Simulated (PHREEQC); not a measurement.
PHREEQC input (ion-association model, wateq4f.dat):

```
SOLUTION 1
  temp 25
  units mol/kgw
  pH 7 charge
  S(6) 0.0817
  Cu(2) 0.077
  Mg 0.0047
  C(4) 0.022
  Na 0.02233
  Cl 0.00033
END
```

Output (species under 1e-10 mol/kgw left out):

```
Initial solution 1.

-----------------------------Solution composition------------------------------

	Elements           Molality       Moles

	C(4)              2.200e-02   2.200e-02
	Cl                3.300e-04   3.300e-04
	Cu(2)             7.700e-02   7.700e-02
	Mg                4.700e-03   4.700e-03
	Na                2.233e-02   2.233e-02
	S(6)              8.170e-02   8.170e-02

----------------------------Description of solution----------------------------

                                       pH  =   5.655      Charge balance
                                       pe  =   4.000
                        Activity of water  =   0.997
                 Ionic strength (mol/kgw)  =   1.854e-01
                       Mass of water (kg)  =   1.000e+00
                 Total alkalinity (eq/kg)  =   2.200e-02
                       Total CO2 (mol/kg)  =   2.200e-02
                       Temperature (°C)  =  25.00
                  Electrical balance (eq)  =   5.774e-12
 Percent error, 100*(Cat-|An|)/(Cat+|An|)  =   0.00
                               Iterations  =  10
                                  Total H  = 1.110310e+02
                                  Total O  = 5.589730e+01

----------------------------Distribution of species----------------------------

                                               Log       Log       Log    mole V
   Species          Molality    Activity  Molality  Activity     Gamma  cm³/mol

   H+              2.767e-06   2.215e-06    -5.558    -5.655    -0.097      0.00
   OH-             6.322e-09   4.508e-09    -8.199    -8.346    -0.147     (0)
   H2O             5.551e+01   9.973e-01     1.744    -0.001     0.000     18.07
C(4)          2.200e-02
   CuHCO3+         1.060e-02   7.944e-03    -1.975    -2.100    -0.125     (0)
   CO2             7.543e-03   7.872e-03    -2.122    -2.104     0.019     (0)
   HCO3-           2.100e-03   1.577e-03    -2.678    -2.802    -0.125     (0)
   CuCO3           1.727e-03   1.802e-03    -2.763    -2.744     0.019     (0)
   MgHCO3+         1.936e-05   1.402e-05    -4.713    -4.853    -0.140     (0)
   NaHCO3          1.321e-05   1.378e-05    -4.879    -4.861     0.019     (0)
   Cu(CO3)2-2      2.398e-07   7.574e-08    -6.620    -7.121    -0.501     (0)
   CO3-2           1.051e-07   3.338e-08    -6.978    -7.476    -0.498     (0)
   MgCO3           2.319e-08   2.420e-08    -7.635    -7.616     0.019     (0)
   NaCO3-          1.287e-08   9.663e-09    -7.890    -8.015    -0.125     (0)
Cl            3.300e-04
   Cl-             3.214e-04   2.306e-04    -3.493    -3.637    -0.144     (0)
   CuCl+           8.619e-06   6.240e-06    -5.065    -5.205    -0.140     (0)
   CuCl2           7.406e-10   7.729e-10    -9.130    -9.112     0.019     (0)
Cu(2)         7.700e-02
   Cu+2            3.003e-02   1.005e-02    -1.523    -1.998    -0.475     (0)
   CuSO4           2.886e-02   3.012e-02    -1.540    -1.521     0.019     (0)
   CuHCO3+         1.060e-02   7.944e-03    -1.975    -2.100    -0.125     (0)
   Cu2(OH)2+2      2.839e-03   8.967e-04    -2.547    -3.047    -0.501     (0)
   CuCO3           1.727e-03   1.802e-03    -2.763    -2.744     0.019     (0)
   CuOH+           6.252e-05   4.527e-05    -4.204    -4.344    -0.140     (0)
   Cu(OH)2         4.081e-05   4.259e-05    -4.389    -4.371     0.019     (0)
   CuCl+           8.619e-06   6.240e-06    -5.065    -5.205    -0.140     (0)
   Cu(CO3)2-2      2.398e-07   7.574e-08    -6.620    -7.121    -0.501     (0)
   CuCl2           7.406e-10   7.729e-10    -9.130    -9.112     0.019     (0)
Mg            4.700e-03
   MgSO4           2.504e-03   2.614e-03    -2.601    -2.583     0.019     (0)
   Mg+2            2.176e-03   7.598e-04    -2.662    -3.119    -0.457     (0)
   MgHCO3+         1.936e-05   1.402e-05    -4.713    -4.853    -0.140     (0)
   MgCO3           2.319e-08   2.420e-08    -7.635    -7.616     0.019     (0)
   MgOH+           1.617e-09   1.242e-09    -8.791    -8.906    -0.114     (0)
Na            2.233e-02
   Na+             2.079e-02   1.554e-02    -1.682    -1.808    -0.126     (0)
   NaSO4-          1.523e-03   1.143e-03    -2.817    -2.942    -0.125     (0)
   NaHCO3          1.321e-05   1.378e-05    -4.879    -4.861     0.019     (0)
   NaCO3-          1.287e-08   9.663e-09    -7.890    -8.015    -0.125     (0)
S(6)          8.170e-02
   SO4-2           4.881e-02   1.467e-02    -1.312    -1.833    -0.522     (0)
   CuSO4           2.886e-02   3.012e-02    -1.540    -1.521     0.019     (0)
   MgSO4           2.504e-03   2.614e-03    -2.601    -2.583     0.019     (0)
   NaSO4-          1.523e-03   1.143e-03    -2.817    -2.942    -0.125     (0)
   HSO4-           4.304e-06   3.160e-06    -5.366    -5.500    -0.134     (0)

------------------------------Saturation indices-------------------------------

  Phase               SI** log IAP   log K(298 K,   1 atm)

  Antlerite         6.50     14.79    8.29  Cu3(OH)4SO4
  Atacamite         1.99      9.33    7.34  Cu2(OH)3Cl
  Azurite           7.27     11.02    3.75  Cu3(OH)2(CO3)2
  Brochantite       8.76     24.10   15.34  Cu4(OH)6SO4
  Brucite          -8.65      8.19   16.84  Mg(OH)2
  Chalcanthite     -1.20     -3.84   -2.64  CuSO4:5H2O
  CO2(g)           -0.64     -2.10   -1.47  CO2
  Cu(OH)2           0.67      9.31    8.64  Cu(OH)2
  CuCO3             0.16     -9.47   -9.63  CuCO3
  CuOCuSO4         -6.05      5.48   11.53  CuO:CuSO4
  CuSO4            -6.84     -3.83    3.01  CuSO4
  Epsomite         -2.82     -4.96   -2.14  MgSO4:7H2O
  H2(g)           -19.31    -22.46   -3.15  H2
  H2O(g)           -1.51     -0.00    1.51  H2O
  Halite           -7.03     -5.45    1.58  NaCl
  Langite           7.31     24.10   16.79  Cu4(OH)6SO4:H2O
  Magnesite        -2.57    -10.60   -8.03  MgCO3
  Malachite         5.01     10.16    5.15  Cu2(OH)2CO3
  Melanothallite  -13.00     -9.27    3.73  CuCl2
  Mirabilite       -4.35     -5.46   -1.11  Na2SO4:10H2O
  Nahcolite        -4.06     -4.61   -0.55  NaHCO3
  Natron           -9.79    -11.11   -1.31  Na2CO3:10H2O
  O2(g)           -44.57    -47.46   -2.89  O2
  Tenorite          1.69      9.31    7.62  CuO
  Thenardite       -5.27     -5.45   -0.18  Na2SO4
  Thermonatrite   -11.22    -11.09    0.12  Na2CO3:H2O
  Trona           -14.91    -15.71   -0.80  NaHCO3:Na2CO3:2H2O

**For a gas, SI = log10(fugacity). Fugacity = pressure * phi / 1 atm.
  For ideal gases, phi = 1.
```

This is a speciation only: nothing precipitates in the calculation. Saturation is exceeded, for instance for Malachite, Brochantite; the values hold only as long as no solid forms. Complexes and solids missing from the database can't appear. Rows of some solids may be left out of the saturation table. The pe isn't typed and stays at its default of 4, so the indices of metals, sulfur and redox gases mean little.
